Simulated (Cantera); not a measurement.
A perfectly stirred reactor is fed with 3.09 % C2H6, 20.4 % O2, 76.5 % N2, equivalence ratio 0.53, at 750 Torr; it is adiabatic with a 300 K inlet, and is followed from long to short residence time, starting on the burning branch (τ in s: 0.083, 0.035, 0.014, 0.006, 0.0025, 0.001, 0.00044, 0.00018, 7.6e-05, 3.2e-05, 1.3e-05, 5.5e-06).

Computed with Cantera and GRI-Mech 3.0 (53 species, 325 reactions).

x: mole fraction; the columns are a selection and need not sum to one.

```tsv
τ (s)	T (K)	x C2H6	x O2	x C2H4	x CO	x NO
0.083	1559	3.34e-6	0.0943	8.95e-6	0.000458	___
0.035	1554	5.86e-6	0.0944	1.35e-5	0.000819	___
0.014	1545	1.07e-5	0.0946	1.97e-5	0.00153	___
0.0060	1530	1.94e-5	0.0952	2.70e-5	0.00275	___
0.0025	1504	3.81e-5	0.0964	3.74e-5	0.00518	___
0.0010	1449	9.79e-5	0.0998	6.58e-5	0.0110	___
0.00044	300	0.0309	0.204	<1e-12	<1e-12	<1e-12
0.00018	300	0.0309	0.204	<1e-12	<1e-12	<1e-12
7.6e-5	300	0.0309	0.204	<1e-12	<1e-12	<1e-12
3.2e-5	300	0.0309	0.204	<1e-12	<1e-12	<1e-12
1.3e-5	300	0.0309	0.204	<1e-12	<1e-12	<1e-12
5.5e-6	300	0.0309	0.204	<1e-12	<1e-12	<1e-12
```

Problem. What belongs in the gaps?

Solution. 
- 0.083, x NO: 4.61e-6
- 0.035, x NO: 3.66e-6
- 0.014, x NO: 2.71e-6
- 0.0060, x NO: 2.06e-6
- 0.0025, x NO: 1.55e-6
- 0.0010, x NO: 8.79e-7
